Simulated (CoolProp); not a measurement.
The fluid at 293.15 K and 0.0266 MPa (gas) is heated at constant pressure to 335 K. The same conditions are run with several fluids, on thermodynamics alone (safety and materials aside).

Model: reference Helmholtz-energy equation of state of each fluid (cyclopentane: Gedanitz 2015; n-pentane: Thol 2019; vinyl chloride: Thol 2022; sulfur dioxide: Gao 2016; R1234yf: Lemmon 2022), in CoolProp.

Rank cyclopentane, n-pentane, vinyl chloride, sulfur dioxide, R1234yf by heat (kJ/kg), highest first.

n-pentane (73.0), cyclopentane (53.4), R1234yf (38.7), vinyl chloride (37.3), sulfur dioxide (26.7)

```
fluid           final density (kg/m³)
--------------  ---------------------
cyclopentane                    0.675
n-pentane                       0.695
vinyl chloride                  0.599
sulfur dioxide                  0.614
R1234yf                          1.09
```
